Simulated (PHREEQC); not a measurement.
Make-up at 25 °C: 1.3 mmol/kgw NaHCO3, 0.8 mmol/kgw K2HPO4 and 0.56 mmol/kgw KCl. Closed to the air; pH follows from the charge balance.

All values are PHREEQC results (ion-association model, wateq4f.dat), not measurements.

| quantity | before | after |
|---|---|---|
| pH | 8.59 | 8.06 |
| ionic strength (mol/kgw) | 0.00425 | 0.00418 |
| HPO4-2 (mol/kgw) | 0.000770 | 0.000714 |
| H2PO4- (mol/kgw) | 2.61e-5 | 8.23e-5 |
| KHPO4- (mol/kgw) | 2.45e-6 | 2.28e-6 |
| NaHPO4- (mol/kgw) | 1.48e-6 | 1.37e-6 |
| SI of Halite (NaCl) | -7.78 | -7.78 |

### Question
What was changed between the two runs?
(A) NaHCO3 from 0.0013 to 0.00195 mol/kgw
(B) 9.6e-05 mol/kgw HNO3 added
(C) temperature from 25 to 60 °C
(D) 0.00034 mol/kgw CsOH added
(E) NaHCO3 replaced by NaOH at the same molality

### Answer
B, 9.6e-05 mol/kgw HNO3 added

Precipitation was switched off in this run. H3PO4, which wateq4f.dat lacks, is added to it with the constant of phreeqc.dat.
